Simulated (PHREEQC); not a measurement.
A PHREEQC input (ion-association model, phreeqc.dat):

```
SOLUTION 1
  temp 25
  units mg/L
  pH 6.47
  pe 9.9
  Na 2080
  K 220
  Ca 2.7
  Mg 234
  Cl 3430
  S(6) 359 as SO4
  Alkalinity 819 as HCO3
  Sr 220
  O(0) 8.32
END
USE solution 1
EQUILIBRIUM_PHASES 1
  Quartz 0 0.5
  Celestite 0 0
  CO2(g) 2 10
END
```

The run finishes without an error or a warning.

Its last state differs from that of the intended input:

| quantity | as run | intended |
|---|---|---|
| pH | 4.16 | 7.80 |
| ionic strength (mol/kgw) | 0.127 | 0.126 |
| CO2 (mol/kgw) | 1.53 | 0.000331 |
| MgCO3 (mol/kgw) | 2.05e-8 | 8.52e-5 |
| CO3-2 (mol/kgw) | 1.84e-8 | 7.68e-5 |
| NaCO3- (mol/kgw) | 1.12e-8 | 4.67e-5 |

### Question
One thing in the input isn't as intended. What explains the difference?

### Answer
Several could match; the one computed here: The fault: the CO2 pressure typed with the wrong sign of its logarithm. The line should read `CO2(g) -2` where the input has `CO2(g) 2`.
